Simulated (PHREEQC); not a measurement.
PHREEQC input (ion-association model, phreeqc.dat):

```
SOLUTION 1
  temp 70
  units mol/kgw
  pH 7 charge
  F 0.0021
  N(-3) 0.00015
  P 0.04
END
```

Output:

```
Initial solution 1.

-----------------------------Solution composition------------------------------

	Elements           Molality       Moles

	F                 2.100e-03   2.100e-03
	N(-3)             1.500e-04   1.500e-04
	P                 4.000e-02   4.000e-02

----------------------------Description of solution----------------------------

                                       pH  =   1.962      Charge balance
                                       pe  =   4.000
    Specific Conductance (µS/cm,  70°C)  = 9424
                        Density (g/cm³)  =   0.97993
                               Volume (L)  =   1.02453
                        Activity of water  =   0.999
                 Ionic strength (mol/kgw)  =   1.230e-02
                       Mass of water (kg)  =   1.000e+00
                 Total alkalinity (eq/kg)  =  -4.195e-02
                       Temperature (°C)  =  70.00
                  Electrical balance (eq)  =  -8.008e-14
 Percent error, 100*(Cat-|An|)/(Cat+|An|)  =  -0.00
                               Iterations  =   9
                                  Total H  = 1.111350e+02
                                  Total O  = 5.566622e+01

----------------------------Distribution of species----------------------------

                                               Log       Log       Log    mole V
   Species          Molality    Activity  Molality  Activity     Gamma  cm³/mol

   H+              1.215e-02   1.092e-02    -1.916    -1.962    -0.046      0.00
   OH-             1.677e-11   1.479e-11   -10.775   -10.830    -0.055     -4.11
   H2O             5.551e+01   9.991e-01     1.744    -0.000     0.000     18.43
F             2.100e-03
   HF              2.040e-03   2.046e-03    -2.690    -2.689     0.001     13.74
   F-              5.904e-05   5.205e-05    -4.229    -4.284    -0.055     -2.07
   HF2-            5.271e-07   4.658e-07    -6.278    -6.332    -0.054     22.60
H(0)          1.140e-15
   H2              5.701e-16   5.717e-16   -15.244   -15.243     0.001     28.58
N(-3)         1.500e-04
   NH4+            1.500e-04   1.317e-04    -3.824    -3.881    -0.057     18.20
   NH3             1.067e-10   1.070e-10    -9.972    -9.971     0.001     24.63
O(0)          0.000e+00
   O2              0.000e+00   0.000e+00   -49.278   -49.277     0.001     32.79
P             4.000e-02
   H3PO4           2.776e-02   2.784e-02    -1.557    -1.555     0.001     48.89
   H2PO4-          1.224e-02   1.087e-02    -1.912    -1.964    -0.052     31.91
   HPO4-2          1.244e-07   7.695e-08    -6.905    -7.114    -0.209      4.23
   PO4-3           2.119e-17   6.941e-18   -16.674   -17.159    -0.485    -28.11

------------------------------Saturation indices-------------------------------

  Phase               SI** log IAP   log K(343 K,   1 atm)

  H2(g)           -12.11    -15.24   -3.14  H2
  H2O(g)           -0.52     -0.00    0.51  H2O
  NH3(g)          -10.97     -9.97    1.00  NH3
  O2(g)           -46.19    -49.28   -3.09  O2

**For a gas, SI = log10(fugacity). Fugacity = pressure * phi / 1 atm.
  For ideal gases, phi = 1.
```

This is a speciation only: nothing precipitates in the calculation. Complexes and solids missing from the database can't appear. Away from 25 °C the constants follow the database's enthalpies or fits; those with neither stay at their 25 °C values. Rows of some solids may be left out of the saturation table. The pe isn't typed and stays at its default of 4, so the indices of metals, sulfur and redox gases mean little. Solids whose constants lack an enthalpy keep their 25 °C log K in the table.
